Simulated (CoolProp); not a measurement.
A single-stage vapour-compression cycle with R1234ze(E): evaporating at 302.15 K (dew point), condensing at 350.15 K (bubble point), superheat 10 K, subcooling 5 K, compressor efficiency 0.65, no pressure losses. Each further row changes one setting.

Model: reference Helmholtz-energy equation of state, Thol 2016, in CoolProp.

| case | cooling COP | pressure ratio | discharge temperature (K) | refrigerating effect (kJ/kg) | volumetric capacity (kJ/m³) |
|---|---|---|---|---|---|
| as stated | 3.02 | 3.35 | 367.1 | 110 | 3080 |
| evaporating temperature 307.15 K | 3.54 | 2.90 | 366.3 | 113 | 3660 |
| condensing temperature 345.15 K | 3.55 | ___ | ___ | 118 | 3310 |
| subcooling 10 K | 3.25 | 3.35 | 367.1 | 118 | 3310 |
| superheat 20 K | 3.11 | 3.35 | 376.9 | ___ | 3200 |
| compressor efficiency 0.55 | 2.56 | 3.35 | ___ | 110 | 3080 |

Complete the blanks.


- condensing temperature 345.15 K, pressure ratio: 3.00
- condensing temperature 345.15 K, discharge temperature (K): 361.7
- superheat 20 K, refrigerating effect (kJ/kg): 119
- compressor efficiency 0.55, discharge temperature (K): 372.4
